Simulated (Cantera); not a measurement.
A Cantera script and its output.

```python
import numpy as np
import cantera as ct

gas = ct.Solution("gri30.yaml")
gas.TPX = 1075, 101325, {'C2H6': 0.015, 'O2': 0.0086, 'N2': 1}
inlet = ct.Reservoir(gas, clone=True)

reactor = ct.IdealGasConstPressureReactor(gas, energy="off", clone=False)
exhaust = ct.Reservoir(gas, clone=True)
tau = [20, 6, 1.8, 0.55, 0.17, 0.05, 0.015, 0.0046, 0.0014, 0.00042, 0.00013][0]
for a, b in ((inlet, reactor), (reactor, exhaust)):
    ct.MassFlowController(a, b, mdot=lambda t: reactor.mass / tau)
net = ct.ReactorNet([reactor])
show = ['C2H6', 'O2', 'HCO', 'H', 'H2O2']

rows = []
print(f"{'tau/s':>10s}{'T/K':>9s}" + "".join(f"{s:>11s}" for s in show))
for tau in [20, 6, 1.8, 0.55, 0.17, 0.05, 0.015, 0.0046, 0.0014, 0.00042, 0.00013]:
    net.initial_time = 0.0
    net.advance(30 * tau)
    before = gas.X
    net.advance(40 * tau)
    drift = np.max(np.abs(gas.X - before) / (gas.X + 1e-9))
    rows.append([gas.T, *gas[show].X, drift])
    print(f"{tau:10.3e}{gas.T:9.1f}" + "".join(f"{x:11.3e}" for x in gas[show].X))
```

It prints:

```
     tau/s      T/K       C2H6         O2        HCO          H       H2O2
 2.000e+01   1075.0  2.577e-04  1.270e-04  5.143e-10  1.813e-07  6.319e-09
 6.000e+00   1075.0  4.467e-04  2.428e-04  1.592e-09  3.045e-07  1.796e-08
 1.800e+00   1075.0  8.202e-04  4.748e-04  4.778e-09  4.860e-07  5.837e-08
 5.500e-01   1075.0  1.541e-03  9.397e-04  1.308e-08  7.190e-07  2.429e-07
 1.700e-01   1075.0  2.862e-03  1.841e-03  3.064e-08  9.741e-07  1.335e-06
 5.000e-02   1075.0  5.318e-03  3.612e-03  5.303e-08  1.144e-06  9.241e-06
 1.500e-02   1075.0  1.454e-02  8.371e-03  1.392e-11  1.486e-08  1.602e-06
 4.600e-03   1075.0  1.464e-02  8.398e-03  7.500e-13  4.721e-09  1.268e-07
 1.400e-03   1075.0  1.465e-02  8.401e-03  3.284e-14  2.210e-09  4.381e-09
 4.200e-04   1075.0  1.465e-02  8.402e-03  9.276e-16  9.057e-10  4.164e-11
 1.300e-04   1075.0  1.465e-02  8.402e-03  2.787e-17  2.617e-10  1.311e-13
```

Detailed kinetics in Cantera: GRI-Mech 3.0 (53 species, 325 reactions). GRI-Mech 3.0 stops at C3 and has no aromatics, soot or wall deposition, so with more carbon than oxygen in the feed, carbon stays in small species such as C2H2 where larger ones or solid carbon would form.
